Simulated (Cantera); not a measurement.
An isothermal, constant-pressure homogeneous reactor starts with 2.33 % C₂H₄, 0.717 % O₂, 97.0 % N₂, equivalence ratio 9.7, at 1050 K and 2400 Torr.

Computed with Cantera and GRI-Mech 3.0 (53 species, 325 reactions). GRI-Mech 3.0 was tuned for natural gas; its chemistry of ethylene as a main component is partial and can be far from experiment. GRI-Mech 3.0 stops at C3 and has no aromatics, soot or wall deposition, so with more carbon than oxygen in the feed, carbon stays in small species such as C2H2 where larger ones or solid carbon would form.

x: mole fraction; the columns are a selection and need not sum to one.

```tsv
t (s)	x C₂H₄	x O₂	x H₂	x NO	x CO₂	x C₂H₆
0.000800	0.0233	0.00717	2.03e-9	<1e-12	<1e-12	<1e-12
0.00211	0.0233	0.00717	5.35e-9	<1e-12	<1e-12	<1e-12
0.00558	0.0233	0.00717	…	<1e-12	<1e-12	<1e-12
0.0147	0.0233	0.00717	3.74e-8	<1e-12	<1e-12	<1e-12
0.0389	0.0233	0.00717	1.00e-7	<1e-12	<1e-12	<1e-12
0.103	0.0162	8.83e-5	0.00348	2.48e-11	0.000153	0.000449
0.271	0.0160	5.78e-6	0.00380	6.98e-12	0.000160	0.000418
0.717	0.0159	4.16e-7	0.00394	2.30e-12	0.000161	0.000383
1.89	0.0155	1.97e-9	0.00414	<1e-12	0.000162	0.000330
5.00	0.0149	<1e-12	…	<1e-12	0.000165	…
```

Complete the blanks.


- 0.00558, x H₂: 1.41e-8
- 5.00, x H₂: 0.00459
- 5.00, x C₂H₆: 0.000277
